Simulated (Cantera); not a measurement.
Cantera run:

```python
import numpy as np
import cantera as ct

gas_names = """
    C CH CH2 CH3 CH2OH CH3O CH4 CH3OH CN CO CO2 COOH C2 C2H CHCO,ketyl C2H2,acetylene C2H2,vinylidene
    CH2CO,ketene C2H3,vinyl CH3CN CH3CO,acetyl C2H4 C2H4O,ethylen CH3CHO,ethanal CH3COOH (HCOOH)2 C2H5
    C2H6 CH3OCH3 C2H5OH CCN CNC C2N2 C2O C3 C3H3,propargyl C3H4,allene C3H4,propyne C3H4,cyclo-
    C3H5,allyl C3H6,propylene C3H6,cyclo- C3H6O C3H7,n-propyl C3H7,i-propyl C3H8 C3H8O,1propanol
    C3H8O,2propanol C3O2 C4 C4H2 C4H4,1,3-cyclo- C4H6,butadiene C4H6,2-butyne C4H6,cyclo- C4H8,1-butene
    C4H8,cis2-buten C4H8,tr2-butene C4H8,isobutene C4H8,cyclo- (CH3COOH)2 C4H9,n-butyl C4H9,i-butyl
    C4H9,s-butyl C4H9,t-butyl C4H10,isobutane C4H10,n-butane C4N2 C5 C5H6,1,3cyclo- C5H8,cyclo-
    C5H10,1-pentene C5H10,cyclo- C5H11,pentyl C5H11,t-pentyl C5H12,n-pentane C5H12,i-pentane
    CH3C(CH3)2CH3 C6H2 C6H5,phenyl C6H5O,phenoxy C6H6 C6H5OH,phenol C6H10,cyclo- C6H12,1-hexene
    C6H12,cyclo- C6H13,n-hexyl C7H7,benzyl C7H8 C7H8O,cresol C7H14,1-heptene C7H15,n-heptyl
    C7H16,n-heptane C8H8,styrene C8H10,ethylbenz C8H16,1-octene C8H17,n-octyl C8H18,isooctane
    C8H18,n-octane C9H19,n-nonyl C10H8,naphthale C10H21,n-decyl C12H9,o-bipheny C12H10,bipheny Cu CuO
    Cu2 H HCN HCO HCCN HNC HNCO HNO HNO2 HNO3 HO2 H2 HCHO,formaldehy HCOOH H2O H2O2 N NCO NH NH2 NH3
    NH2OH NO NO2 NO3 N2 N2H2 N2H4 N2O O OH O2 O3
""".split()
cond_names = """
    C(gr) C6H6(L) C7H8(L) C8H18(L),n-octa Cu(cr) Cu(L) CuO(s) CuO2H2(s) Cu2O(s) Cu2O(L) H2O(s) H2O(L)
""".split()


def load(file, names, dense=False):
    # The tables refer to 1 bar. Condensed volumes are neglected.
    table = {s.name: s for s in ct.Species.list_from_file(file)}
    out = []
    for n in names:
        d = dict(table[n].input_data)
        d["thermo"] = dict(d["thermo"], **{"reference-pressure": 1e5})
        if dense:
            d["equation-of-state"] = {"model": "constant-volume", "density": "1e6 g/cm^3"}
        out.append(ct.Species.from_dict(d))
    return out


gas = ct.Solution(thermo="ideal-gas", species=load("nasa_gas.yaml", gas_names))
cond = {s.name: ct.Solution(thermo="fixed-stoichiometry", species=[s], name=s.name)
        for s in load("nasa_condensed.yaml", cond_names, dense=True)}
atoms = {
    'Cu': {'Cu': 1},
    'NH3': {'N': 1, 'H': 3},
    'CO': {'C': 1, 'O': 1},
}
top_T = {'C(gr)': 4500, 'CuO(s)': 1390}  # K; cautious upper limits of use, not melting points


def equilibrate(T, P, feed):
    n = {}
    for name, mol in feed.items():
        for a, k in atoms[name].items():
            n[a] = n.get(a, 0.0) + k * mol
    gas.TPX = T, P, n
    mass = sum(n.values()) * gas.mean_molecular_weight
    gas.equilibrate("TP")
    valid = [c for c in cond.values() if c.min_temp <= T <= top_T.get(c.name, c.max_temp)]
    mix = ct.Mixture([(gas, mass / gas.mean_molecular_weight)] + [(c, 0.0) for c in valid])
    mix.T, mix.P = T, P
    mix.equilibrate("TP", solver="vcs", rtol=1e-11, max_steps=5000)
    return mix


results = []
feed = {'Cu': 1, 'NH3': 1.2, 'CO': 2}  # mol
P = 1333.22  # Pa
for T in [725, 775, 825, 875, 925, 975, 1025, 1075, 1125, 1175]:
    mix = equilibrate(T, P, feed)
    results.append((T, P, feed, dict(zip(mix.species_names, mix.species_moles))))

top = {s: max(r[3][s] / sum(r[3][g] for g in gas_names) for r in results) for s in gas_names}
cols = sorted((s for s in top if top[s] > 1e-05), key=lambda s: -top[s])[:8]
seen = [c for c in cond_names if any(r[3].get(c, 0) > 1e-12 for r in results)]
print("log10 of partial pressures in bar; condensed amounts in mol")
print(f"{'T/K':>10s}" + "".join(f"{s[:9]:>10s}" for s in cols + seen))
for T, P, feed, n in results:
    ng = sum(n[g] for g in gas_names)
    print(f"{T:10.4g}" + "".join(f"{np.log10(max(n[s] / ng * P / 1e5, 1e-99)):10.3f}" for s in cols)
          + "".join(f"{n.get(c, 0):10.4g}" for c in seen))
```

It prints:

```
log10 of partial pressures in bar; condensed amounts in mol
       T/K        CO        H2       CO2        N2       H2O       CH4       HCN       NH3     C(gr)    Cu(cr)
       725    -2.873    -2.264    -2.585    -2.622    -2.853    -3.817   -10.376    -6.871    0.9696         1
       775    -2.546    -2.246    -2.734    -2.662    -3.138    -4.182    -9.764    -7.112    0.6904         1
       825    -2.347    -2.252    -3.041    -2.701    -3.499    -4.548    -9.240    -7.360    0.3616         1
       875    -2.260    -2.260    -3.488    -2.726    -3.910    -4.880    -8.773    -7.580    0.1387         1
       925    -2.231    -2.263    -3.984    -2.735    -4.322    -5.170    -8.349    -7.765    0.0472         1
       975    -2.222    -2.264    -4.462    -2.739    -4.707    -5.428    -7.964    -7.926   0.01658         1
      1025    -2.219    -2.264    -4.902    -2.740    -5.059    -5.661    -7.617    -8.070  0.006279         1
      1075    -2.218    -2.263    -5.303    -2.740    -5.380    -5.873    -7.302    -8.202  0.002557         1
      1125    -2.218    -2.263    -5.669    -2.740    -5.673    -6.067    -7.015    -8.322  0.001093         1
      1175    -2.218    -2.263    -6.003    -2.740    -5.941    -6.245    -6.752    -8.432 0.0004591         1
```

These are equilibrium values from Cantera (NASA tables, ideal gas, pure condensed phases), not measurements of a reactor.
